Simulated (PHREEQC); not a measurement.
1.7 g of hydrous ferric oxide (600 m²/g; 0.2 weak and 0.005 strong sites per Fe, Dzombak-Morel constants, diffuse double layer) in 1 kg of water with 0.05 mol/kgw of an inert sodium salt and 0.0063 mol/kgw MgCl2 and 5e-05 mol/kgw ZnCl2, at 25 °C; the pH is set by adding NaOH or the inert anion's acid. Oxygen is held at 0.21 atm. The system is closed to CO2. Nothing may precipitate in this run.

All values are PHREEQC results (ion-association model, wateq4f.dat), not measurements.

### Question
Predict Mg sorbed (%), surface charge σ (C/m²), surface potential ψ (mV) at pH = 4, 6.5, 8, 8.5, 10.

### Answer
```
pH   Mg sorbed (%)  surface charge σ (C/m²)  surface potential ψ (mV)
---  -------------  -----------------------  ------------------------
4              0.0                    0.308                       153
6.5            0.5                    0.066                        78
8             20.7                    0.032                        47
8.5           27.6                    0.031                        46
10            32.7                    0.030                        45
```

Along this series the solution becomes supersaturated in solids that the run did not let form, among them Brucite. Complexes and solids missing from the database can't appear.
